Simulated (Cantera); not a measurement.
An isothermal, constant-pressure homogeneous reactor starts with C2H6 : O2 : N2 = 0.0062 : 0.01 : 1 (molar parts), equivalence ratio 2.2, at 1200 K and 9.57 atm. Integrator tolerance rtol = 1e-08.

Computed with Cantera and GRI-Mech 3.0 (53 species, 325 reactions).

```json
[
 {"quantity": "x(C2H6) at 5.00 s", "before": "1.99e-6 (gas-phase equilibrium <1e-12)", "after": "5.20e-8 (gas-phase equilibrium <1e-12)"},
 {"quantity": "x(O2) at 5.00 s", "before": "2.39e-8 (gas-phase equilibrium <1e-12)", "after": "2.39e-6 (gas-phase equilibrium <1e-12)"},
 {"quantity": "x(NO) at 5.00 s", "before": "6.55e-11 (gas-phase equilibrium <1e-12)", "after": "3.66e-10 (gas-phase equilibrium <1e-12)"},
 {"quantity": "x(H2O) at 5.00 s", "before": "0.00912 (gas-phase equilibrium 0.00484)", "after": "0.000995 (gas-phase equilibrium 0.000529)"},
 {"quantity": "x(C2H4) at 5.00 s", "before": "0.000308 (gas-phase equilibrium <1e-12)", "after": "1.01e-5 (gas-phase equilibrium <1e-12)"},
 {"quantity": "x(H2) at 5.00 s", "before": "0.00555 (gas-phase equilibrium 0.0132)", "after": "0.000665 (gas-phase equilibrium 0.00144)"},
 {"quantity": "x(HO2) at 5.00 s", "before": "1.46e-12 (gas-phase equilibrium <1e-12)", "after": "3.01e-10 (gas-phase equilibrium <1e-12)"}
]
```

### Question
Which change was made?
A. pressure from 9.57 atm to 15.8 atm
B. N2 1 to 1.4 parts
C. temperature 1200 to 975 K
D. N2 1 to 9.4 parts

### Answer
D, N2 1 to 9.4 parts
